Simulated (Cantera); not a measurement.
A closed system holds: 1 mol SiC, 2.7 mol CO2, 3.5 mol N2, at 2.90 Pa.

Cantera equilibrium calculation (NASA polynomials, part measured and part estimated; ideal gas, pure solids and liquids). Candidate condensed phases: C, Si, SiC, SiO2, Si2N2O, Si3N4; 34 gas species. N2 is the only nitrogen source here; it is nearly inert below about 1500 K, so the nitride shown seldom forms there in practice. Mutual solubility and eutectic melting of coexisting phases are not modelled. The tables hold silica as quartz up to 1696 K and as liquid above; real silica turns to tridymite and cristobalite and melts near 1996 K. Kinetics and transport are ignored.

### Question
What share of the Si ends up in condensed phases as a function of T (°C), at 977, 1027, 1077, 1127, 1177, 1227, 1277, 1327, 1377, 1427?

### Answer
```
T (°C)  Si condensed (%)                          as
------  ----------------  --------------------------
977                 99.3  SiO2(β-quartz) + Si2N2O(s)
1027                95.4  SiO2(β-quartz) + Si2N2O(s)
1077                72.8  SiO2(β-quartz) + Si2N2O(s)
1127                70.0              SiO2(β-quartz)
1177                69.9              SiO2(β-quartz)
1227                69.8              SiO2(β-quartz)
1277                69.2              SiO2(β-quartz)
1327                67.5              SiO2(β-quartz)
1377                63.0              SiO2(β-quartz)
1427                53.7             SiO2(condensed)
```
